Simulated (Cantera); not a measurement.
Source: NASA polynomial tables (part measured, part estimated), evaluated in Cantera. Values are per mole of reaction as written; species without (g) are pure solids or liquids, kept so even where they would boil at 1 bar. NbO: taken at fixed stoichiometry.

NbO + O(g) ⇌ NbO2

| T (K) | ΔH° (kJ) | ΔS° (J/K) | ΔG° (kJ) | log10 K |
|---|---|---|---|---|
| 998 | -621.0 | -149.0 | -472.4 | 24.72 |
| 1073 | … | … | … | … |
| 1148 | -615.0 | -143.4 | -450.4 | 20.49 |
| 1223 | -613.8 | -142.4 | -439.7 | 18.78 |
| 1298 | … | … | … | … |
| 1373 | … | … | … | … |
| 1448 | -612.1 | -141.1 | -407.8 | 14.71 |
| 1523 | -611.6 | -140.8 | -397.2 | 13.62 |

Question: What belongs in the gaps?

Answer: 
- 1073, ΔH° (kJ): -619.8
- 1073, ΔS° (J/K): -147.8
- 1073, ΔG° (kJ): -461.2
- 1073, log10 K: 22.45
- 1298, ΔH° (kJ): -613.2
- 1298, ΔS° (J/K): -141.9
- 1298, ΔG° (kJ): -429.0
- 1298, log10 K: 17.26
- 1373, ΔH° (kJ): -612.6
- 1373, ΔS° (J/K): -141.4
- 1373, ΔG° (kJ): -418.4
- 1373, log10 K: 15.92
